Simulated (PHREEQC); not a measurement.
Predominance of Al at 25 °C: total Al 0.002 mol/kgw, in an inert sodium salt; pH is set by adding NaOH or an inert acid, and the ionic strength runs from 0.0070 to 0.14 mol/kgw over the map. No CO2 enters from the air. The second axis is log10 of total F in mol/kgw; Al is present as Al, under 0.21 atm of O2. Solids allowed: Gibbsite. Others were left out.  Each point names the form that holds most of the Al.

Equilibrium calculation in PHREEQC: ion-association model, wateq4f.dat.

```
log total F | pH from 1 to 9 in steps of 0.67
  -2.6 | 3 3 3 3 3 4 1 1 1 1 1 1 1
  -3.1 | 2 2 2 2 2 1 1 1 1 1 1 1 1
  -3.6 | 2 2 2 2 2 1 1 1 1 1 1 1 1
  -4.1 | 2 2 2 2 2 1 1 1 1 1 1 1 1
  -4.6 | 2 2 2 2 2 1 1 1 1 1 1 1 1
  -5.1 | 2 2 2 2 2 1 1 1 1 1 1 1 1
  -5.6 | 2 2 2 2 2 1 1 1 1 1 1 1 1
  -6.1 | 2 2 2 2 2 1 1 1 1 1 1 1 1
  -6.6 | 2 2 2 2 2 1 1 1 1 1 1 1 1
  -7.1 | 2 2 2 2 2 1 1 1 1 1 1 1 1
  -7.6 | 2 2 2 2 2 1 1 1 1 1 1 1 1
  -8.1 | 2 2 2 2 2 1 1 1 1 1 1 1 1
  -8.6 | 2 2 2 2 2 1 1 1 1 1 1 1 1
```

Key: 1 = Gibbsite (solid), 2 = Al+3, 3 = AlF+2, 4 = AlF2+.

Phases and species missing from the database can't appear, and slow reactions may keep a real system off this map. Fluoro complexes past AlF4- and FeF3 are missing from the database.
